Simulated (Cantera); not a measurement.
Source: NASA polynomial tables (part measured, part estimated), evaluated in Cantera. Values are per mole of reaction as written; species without (g) are pure solids or liquids, kept so even where they would boil at 1 bar.

Question: Between 700 and 950 K, where is each reaction favourable under standard conditions?
- 3 C₂H₄(g) + 3 Mg(OH)₂ ⇌ 3 Mg + 2 O₃(g) + 6 CH₃(g)

Answer: 
- 3 C₂H₄(g) + 3 Mg(OH)₂ ⇌ 3 Mg + 2 O₃(g) + 6 CH₃(g): ΔG° is 3160 kJ at 700 K and 2944 kJ at 950 K; it stays positive (K < 1). ΔH° is 3779 kJ and ΔS° 879 J/K at 950 K.
